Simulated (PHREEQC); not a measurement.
PHREEQC input (ion-association model, phreeqc.dat):

```
SOLUTION 1
  temp 25
  units mol/kgw
  pH 7 charge
  S(6) 0.068
  Si 2.3e-07
  Cu(2) 0.024
END
```

Output:

```
Initial solution 1.

-----------------------------Solution composition------------------------------

	Elements           Molality       Moles

	Cu(2)             2.400e-02   2.400e-02
	S(6)              6.800e-02   6.800e-02
	Si                2.300e-07   2.300e-07

----------------------------Description of solution----------------------------

                                       pH  =   1.390      Charge balance
                                       pe  =   4.000
    Specific Conductance (µS/cm,  25°C)  = 19362
                        Density (g/cm³)  =   1.00357
                               Volume (L)  =   1.00456
                        Activity of water  =   0.998
                 Ionic strength (mol/kgw)  =   1.168e-01
                       Mass of water (kg)  =   1.000e+00
                 Total alkalinity (eq/kg)  =  -8.800e-02
                       Temperature (°C)  =  25.00
                  Electrical balance (eq)  =   1.917e-10
 Percent error, 100*(Cat-|An|)/(Cat+|An|)  =   0.00
                               Iterations  =   8
                                  Total H  = 1.111004e+02
                                  Total O  = 5.577822e+01

----------------------------Distribution of species----------------------------

                                               Log       Log       Log    mole V
   Species          Molality    Activity  Molality  Activity     Gamma  cm³/mol

   H+              4.976e-02   4.076e-02    -1.303    -1.390    -0.087      0.00
   OH-             3.305e-13   2.478e-13   -12.481   -12.606    -0.125     -3.69
   H2O             5.551e+01   9.977e-01     1.744    -0.001     0.000     18.07
Cu(2)         2.400e-02
   Cu+2            1.531e-02   5.866e-03    -1.815    -2.232    -0.417    -25.91
   CuSO4           8.693e-03   8.930e-03    -2.061    -2.049     0.012     13.09
   CuOH+           1.894e-09   1.436e-09    -8.723    -8.843    -0.120     (0)
   Cu2(OH)2+2      2.532e-12   9.023e-13   -11.597   -12.045    -0.448     (0)
   Cu(OH)2         7.150e-14   7.345e-14   -13.146   -13.134     0.012     (0)
   Cu(OH)3-        1.402e-25   1.083e-25   -24.853   -24.965    -0.112     (0)
   Cu(OH)4-2       1.485e-36   5.292e-37   -35.828   -36.276    -0.448     (0)
H(0)          2.290e-14
   H2              1.145e-14   1.176e-14   -13.941   -13.930     0.012     28.61
O(0)          0.000e+00
   O2              0.000e+00   0.000e+00   -64.534   -64.523     0.012     30.40
S(6)          6.800e-02
   HSO4-           3.824e-02   2.954e-02    -1.418    -1.530    -0.112     40.56
   SO4-2           2.107e-02   7.456e-03    -1.676    -2.128    -0.451     15.68
   CuSO4           8.693e-03   8.930e-03    -2.061    -2.049     0.012     13.09
Si            2.300e-07
   H4SiO4          2.300e-07   2.363e-07    -6.638    -6.627     0.012     52.08
   H3SiO4-         1.127e-15   8.548e-16   -14.948   -15.068    -0.120     28.27
   H2SiO4-2        3.875e-27   1.427e-27   -26.412   -26.846    -0.434     (0)

------------------------------Saturation indices-------------------------------

  Phase               SI** log IAP   log K(298 K,   1 atm)

  Chalcedony       -3.07     -6.62   -3.55  SiO2
  H2(g)           -10.83    -13.93   -3.10  H2
  H2O(g)           -1.50     -0.00    1.50  H2O
  O2(g)           -61.63    -64.52   -2.89  O2
  Quartz           -2.64     -6.62   -3.98  SiO2
  SiO2(a)          -3.91     -6.62   -2.71  SiO2

**For a gas, SI = log10(fugacity). Fugacity = pressure * phi / 1 atm.
  For ideal gases, phi = 1.
```

No solid was allowed to form. Rows of some solids may be left out of the saturation table. The pe isn't typed and stays at its default of 4, so the indices of metals, sulfur and redox gases mean little.
